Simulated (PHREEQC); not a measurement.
PHREEQC input (ion-association model, phreeqc.dat):

```
SOLUTION 1
  temp 20
  units mmol/kgw
  pH 7 charge
  K 5.3
  N(5) 39
  Al 13
  C(4) 1 CO2(g) -3.5
END
```

Output (species under 1e-12 mol/kgw left out):

```
Initial solution 1.

-----------------------------Solution composition------------------------------

	Elements           Molality       Moles

	Al                1.300e-02   1.300e-02
	C(4)              1.288e-05   1.288e-05  Equilibrium with CO2(g)
	K                 5.300e-03   5.300e-03
	N(5)              3.900e-02   3.900e-02

----------------------------Description of solution----------------------------

                                       pH  =   5.040      Charge balance
                                       pe  =   4.000
    Specific Conductance (µS/cm,  20°C)  = 3329
                        Density (g/cm³)  =   1.00052
                               Volume (L)  =   1.00254
                        Activity of water  =   0.999
                 Ionic strength (mol/kgw)  =   6.839e-02
                       Mass of water (kg)  =   1.000e+00
                 Total alkalinity (eq/kg)  =   5.300e-03
                       Total CO2 (mol/kg)  =   1.288e-05
                       Temperature (°C)  =  20.00
                  Electrical balance (eq)  =   1.587e-14
 Percent error, 100*(Cat-|An|)/(Cat+|An|)  =   0.00
                               Iterations  =   9
                                  Total H  = 1.110178e+02
                                  Total O  = 5.562855e+01

----------------------------Distribution of species----------------------------

                                               Log       Log       Log    mole V
   Species          Molality    Activity  Molality  Activity     Gamma  cm³/mol

   H+              1.084e-05   9.129e-06    -4.965    -5.040    -0.075      0.00
   OH-             9.469e-10   7.491e-10    -9.024    -9.125    -0.102     -4.05
   H2O             5.551e+01   9.990e-01     1.744    -0.000     0.000     18.05
Al            1.300e-02
   Al+3            8.688e-03   1.849e-03    -2.061    -2.733    -0.672    -40.95
   AlOH+2          3.327e-03   1.447e-03    -2.478    -2.840    -0.362    -27.04
   Al(OH)2+        9.746e-04   7.914e-04    -3.011    -3.102    -0.090     (0)
   Al(OH)3         8.586e-06   8.722e-06    -5.066    -5.059     0.007     (0)
   Al(OH)4-        2.109e-06   1.693e-06    -5.676    -5.771    -0.095     (0)
C(4)          1.288e-05
   CO2             1.219e-05   1.239e-05    -4.914    -4.907     0.007     34.19
   HCO3-           6.928e-07   5.626e-07    -6.159    -6.250    -0.090     24.65
   CO3-2           5.969e-12   2.595e-12   -11.224   -11.586    -0.362     -4.86
   (CO2)2          2.339e-12   2.376e-12   -11.631   -11.624     0.007     68.37
K             5.300e-03
   K+              5.300e-03   4.203e-03    -2.276    -2.376    -0.101      9.02
N(5)          3.900e-02
   NO3-            3.900e-02   3.061e-02    -1.409    -1.514    -0.105     29.19

------------------------------Saturation indices-------------------------------

  Phase               SI** log IAP   log K(293 K,   1 atm)

  Al(OH)3(a)        1.25     12.38   11.13  Al(OH)3
  CO2(g)           -3.50     -4.91   -1.41  CO2	 Pressure   0.0 atm, phi 1.000
  Gibbsite          3.99     12.38    8.40  Al(OH)3
  H2(g)           -18.12    -21.21   -3.09  H2
  H2O(g)           -1.63     -0.00    1.63  H2O
  O2(g)           -48.75    -51.61   -2.85  O2

**For a gas, SI = log10(fugacity). Fugacity = pressure * phi / 1 atm.
  For ideal gases, phi = 1.
```

Precipitation was switched off in this run. The solution is supersaturated, for example in Al(OH)3(a), Gibbsite (slow to form), so a real one may precipitate; this is no full list. Complexes and solids missing from the database can't appear. Rows of some solids may be left out of the saturation table. The pe isn't typed and stays at its default of 4, so the indices of metals, sulfur and redox gases mean little. The printed conductance leaves out ions that have no diffusion coefficient in the database.
